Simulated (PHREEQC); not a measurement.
Part of a PHREEQC output (ion-association model, wateq4f.dat) (species under 1e-09 mol/kgw left out):

```
Initial solution 1.

-----------------------------Solution composition------------------------------

	Elements           Molality       Moles

	Al                1.460e-03   1.460e-03
	F                 8.500e-03   8.500e-03
	Ni                4.400e-03   4.400e-03
	S(6)              1.566e-01   1.566e-01

----------------------------Description of solution----------------------------

                                       pH  =   0.863      Charge balance
                                       pe  =   4.000
                        Activity of water  =   0.994
                 Ionic strength (mol/kgw)  =   2.080e-01
                       Mass of water (kg)  =   1.000e+00
                 Total alkalinity (eq/kg)  =  -3.085e-01
                       Temperature (°C)  =  25.00
                  Electrical balance (eq)  =   5.050e-13
 Percent error, 100*(Cat-|An|)/(Cat+|An|)  =   0.00
                               Iterations  =  14
                                  Total H  = 1.113209e+02
                                  Total O  = 5.613258e+01

----------------------------Distribution of species----------------------------

                                               Log       Log       Log    mole V
   Species          Molality    Activity  Molality  Activity     Gamma  cm³/mol

   H+              1.724e-01   1.372e-01    -0.764    -0.863    -0.099      0.00
   H2O             5.551e+01   9.942e-01     1.744    -0.003     0.000     18.07
Al            1.460e-03
   AlF2+           1.018e-03   7.571e-04    -2.992    -3.121    -0.129     (0)
   AlF3            2.469e-04   2.590e-04    -3.608    -3.587     0.021     (0)
   AlF+2           1.817e-04   5.560e-05    -3.741    -4.255    -0.514     (0)
   AlSO4+          6.337e-06   4.602e-06    -5.198    -5.337    -0.139     (0)
   AlF4-           3.857e-06   2.801e-06    -5.414    -5.553    -0.139     (0)
   Al+3            1.594e-06   2.047e-07    -5.798    -6.689    -0.891     (0)
   Al(SO4)2-       1.425e-06   1.035e-06    -5.846    -5.985    -0.139     (0)
   AlHSO4+2        1.819e-07   5.599e-08    -6.740    -7.252    -0.512     (0)
F             8.500e-03
   HF              5.330e-03   5.591e-03    -2.273    -2.252     0.021     (0)
   AlF2+           1.018e-03   7.571e-04    -2.992    -3.121    -0.129     (0)
   AlF3            2.469e-04   2.590e-04    -3.608    -3.587     0.021     (0)
   AlF+2           1.817e-04   5.560e-05    -3.741    -4.255    -0.514     (0)
   H2F2            7.766e-05   8.147e-05    -4.110    -4.089     0.021     (0)
   F-              3.861e-05   2.717e-05    -4.413    -4.566    -0.153     (0)
   AlF4-           3.857e-06   2.801e-06    -5.414    -5.553    -0.139     (0)
   HF2-            8.283e-07   5.829e-07    -6.082    -6.234    -0.153     (0)
   NiF+            7.003e-07   5.216e-07    -6.155    -6.283    -0.128     (0)
Ni            4.400e-03
   Ni+2            3.126e-03   9.622e-04    -2.505    -3.017    -0.512     (0)
   NiSO4           1.272e-03   1.334e-03    -2.896    -2.875     0.021     (0)
   Ni(SO4)2-2      1.655e-06   5.094e-07    -5.781    -6.293    -0.512     (0)
   NiF+            7.003e-07   5.216e-07    -6.155    -6.283    -0.128     (0)
S(6)          1.566e-01
   HSO4-           1.306e-01   9.487e-02    -0.884    -1.023    -0.139     (0)
   SO4-2           2.467e-02   7.111e-03    -1.608    -2.148    -0.540     (0)
   NiSO4           1.272e-03   1.334e-03    -2.896    -2.875     0.021     (0)
   AlSO4+          6.337e-06   4.602e-06    -5.198    -5.337    -0.139     (0)
   Ni(SO4)2-2      1.655e-06   5.094e-07    -5.781    -6.293    -0.512     (0)
   Al(SO4)2-       1.425e-06   1.035e-06    -5.846    -5.985    -0.139     (0)
   AlHSO4+2        1.819e-07   5.599e-08    -6.740    -7.252    -0.512     (0)

------------------------------Saturation indices-------------------------------

  Phase               SI** log IAP   log K(298 K,   1 atm)

  Al(OH)3(a)      -14.91     -4.11   10.80  Al(OH)3
  Basaluminite    -43.00    -20.30   22.70  Al4(OH)10SO4
  Boehmite        -12.69     -4.11    8.58  AlOOH
  Bunsenite       -13.74     -1.29   12.45  NiO
  Diaspore        -10.99     -4.11    6.88  AlOOH
  Gibbsite        -12.22     -4.11    8.11  Al(OH)3
  H2(g)            -9.73    -12.88   -3.15  H2
  H2O(g)           -1.51     -0.00    1.51  H2O
  Jurbanite        -4.75     -7.98   -3.23  AlOHSO4
  Morenosite       -2.82     -5.18   -2.36  NiSO4:7H2O
  Ni(OH)2         -12.10     -1.30   10.80  Ni(OH)2
  Ni4(OH)6SO4     -41.05     -9.05   32.00  Ni4(OH)6SO4
  O2(g)           -63.74    -66.63   -2.89  O2
  Retgersite       -3.14     -5.18   -2.04  NiSO4:6H2O

**For a gas, SI = log10(fugacity). Fugacity = pressure * phi / 1 atm.
  For ideal gases, phi = 1.
```

Question: What share of the S does its main species hold, and what mean charge does dissolved S carry?

Answer: HSO4- holds 83 % of the S; over all its species the charge per S is -1.15.

No solid was allowed to form. Complexes and solids missing from the database can't appear. Fluoro complexes past AlF4- and FeF3 are missing from the database. Rows of some solids may be left out of the saturation table. The pe isn't typed and stays at its default of 4, so the indices of metals, sulfur and redox gases mean little.
